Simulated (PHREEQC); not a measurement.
Metal-bearing waste water: speciation

Consider water at 25 °C with 0.0029 mol FeCl3, 4.7e-05 mol NiCl2 and 0.26 mol H2SO4 per kg of water. Closed to the air; pH follows from the charge balance.

All values are PHREEQC results (ion-association model, wateq4f.dat), not measurements.

Give the saturation index SI = log(IAP/K) of Morenosite (NiSO4:7H2O), Goethite (FeOOH), Hematite (Fe2O3), before anything precipitates. Which could form?

Morenosite -4.82; Goethite -2.10; Hematite -2.18. All of them are undersaturated. (pH 0.65.)

A positive SI says that a solid can form, not how fast.
